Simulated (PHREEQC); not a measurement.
PHREEQC input (ion-association model, wateq4f.dat):

```
SOLUTION 1
  temp 20
  units mmol/kgw
  pH 7 charge
  As(5) 11
  N(-3) 3.1
  Cl 30
  Fe(3) 10
END
```

Output (species under 1e-08 mol/kgw left out):

```
Initial solution 1.

-----------------------------Solution composition------------------------------

	Elements           Molality       Moles

	As(5)             1.100e-02   1.100e-02
	Cl                3.000e-02   3.000e-02
	Fe(3)             1.000e-02   1.000e-02
	N(-3)             3.100e-03   3.100e-03

----------------------------Description of solution----------------------------

                                       pH  =   2.246      Charge balance
                                       pe  =   4.000
                        Activity of water  =   0.999
                 Ionic strength (mol/kgw)  =   5.699e-02
                       Mass of water (kg)  =   1.000e+00
                 Total alkalinity (eq/kg)  =  -2.790e-02
                       Temperature (°C)  =  20.00
                  Electrical balance (eq)  =   8.535e-15
 Percent error, 100*(Cat-|An|)/(Cat+|An|)  =   0.00
                               Iterations  =  13
                                  Total H  = 1.110625e+02
                                  Total O  = 5.555410e+01

----------------------------Distribution of species----------------------------

                                               Log       Log       Log    mole V
   Species          Molality    Activity  Molality  Activity     Gamma  cm³/mol

   H+              6.678e-03   5.673e-03    -2.175    -2.246    -0.071      0.00
   H2O             5.551e+01   9.990e-01     1.744    -0.000     0.000     18.05
As(5)         1.100e-02
   H2AsO4-         5.891e-03   4.801e-03    -2.230    -2.319    -0.089     (0)
   H3AsO4          5.109e-03   5.177e-03    -2.292    -2.286     0.006     (0)
   HAsO4-2         1.298e-07   5.727e-08    -6.887    -7.242    -0.355     (0)
Cl            3.000e-02
   Cl-             2.839e-02   2.287e-02    -1.547    -1.641    -0.094     (0)
   FeCl+2          1.421e-03   6.389e-04    -2.847    -3.195    -0.347     (0)
   FeCl2+          9.408e-05   7.668e-05    -4.026    -4.115    -0.089     (0)
   FeCl3           1.731e-07   1.754e-07    -6.762    -6.756     0.006     (0)
Fe(3)         1.000e-02
   Fe+3            4.719e-03   1.087e-03    -2.326    -2.964    -0.638     (0)
   FeOH+2          2.038e-03   9.161e-04    -2.691    -3.038    -0.347     (0)
   FeCl+2          1.421e-03   6.389e-04    -2.847    -3.195    -0.347     (0)
   Fe2(OH)2+4      7.350e-04   2.787e-05    -3.134    -4.555    -1.421     (0)
   FeCl2+          9.408e-05   7.668e-05    -4.026    -4.115    -0.089     (0)
   Fe3(OH)4+5      6.814e-05   4.101e-07    -4.167    -6.387    -2.221     (0)
   Fe(OH)2+        5.356e-05   4.405e-05    -4.271    -4.356    -0.085     (0)
   FeCl3           1.731e-07   1.754e-07    -6.762    -6.756     0.006     (0)
N(-3)         3.100e-03
   NH4+            3.100e-03   2.527e-03    -2.509    -2.597    -0.089     (0)

------------------------------Saturation indices-------------------------------

  Phase               SI** log IAP   log K(293 K,   1 atm)

  As2O5(cr)       -12.89     -4.57    8.32  As2O5
  Fe(OH)2.7Cl.3     5.65      2.61   -3.04  Fe(OH)2.7Cl0.3
  Fe(OH)3(a)       -1.12      3.77    4.89  Fe(OH)3
  Goethite          4.59      3.77   -0.82  FeOOH
  H2(g)           -12.49    -15.62   -3.13  H2
  H2O(g)           -1.64     -0.00    1.64  H2O
  Hematite         11.17      7.55   -3.62  Fe2O3
  Maghemite         1.16      7.55    6.39  Fe2O3
  NH3(g)          -11.62     -9.75    1.87  NH3
  O2(g)           -59.93    -62.78   -2.85  O2
  Scorodite         0.58    -19.66  -20.25  FeAsO4:2H2O

**For a gas, SI = log10(fugacity). Fugacity = pressure * phi / 1 atm.
  For ideal gases, phi = 1.
```

No solid was allowed to form. Examples of supersaturated solids here: Scorodite, Hematite (slow to form). Others may be too. The database's scorodite may be far more soluble than the real mineral, and it has no iron arsenate complexes; the constant wasn't checked at its source. Rows of some solids may be left out of the saturation table. The pe isn't typed and stays at its default of 4, so the indices of metals, sulfur and redox gases mean little.
